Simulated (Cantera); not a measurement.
A closed system holds: 1 mol acetone, 0.066 mol O2, 48 mol H2, held at 13300 Pa.

Cantera equilibrium calculation (NASA polynomials, part measured and part estimated; ideal gas, pure solids and liquids). Candidate condensed phases: C, C6H6, C7H8, C8H18, H2O; 110 gas species. The feed counts by its element totals alone. Rates play no part. All values below are at 2473 K.

Base state: H2 0.912, H 0.0583, CO 0.0211, C2H2 (acetylene) 0.00879, C2H 3.81e-5, C4H2 3.50e-5, CH3 2.01e-5, CH4 1.74e-5 (mole fractions); condensed: C(graphite).

### Question
What changes in the equilibrium state with this change: O2 from 0.066 to 1.2 mol?

### Answer
| species | before | after |
|---|---|---|
| H2 | 0.912 | 0.882 |
| H | 0.0583 | 0.0573 |
| CO | 0.0211 | 0.0539 |
| C2H2 (acetylene) | 0.00879 | <1e-9 |
| H2O | 6.66e-8 | 0.00703 |
| OH | <1e-9 | 9.18e-5 |
| CO2 | <1e-9 | 7.02e-5 |
| C(graphite), mol | 0.909 | 0 |

### Question
What changes in the equilibrium state with this change: pressure from 13300 Pa to 170000 Pa?

### Answer
```
species            before     after
----------------  -------  --------
H2                  0.912     0.952
CO                 0.0211    0.0215
H                  0.0583    0.0167
CH4               1.74e-5  0.000242
C2H4              8.55e-7   1.19e-5
C(graphite), mol    0.909     0.875
```
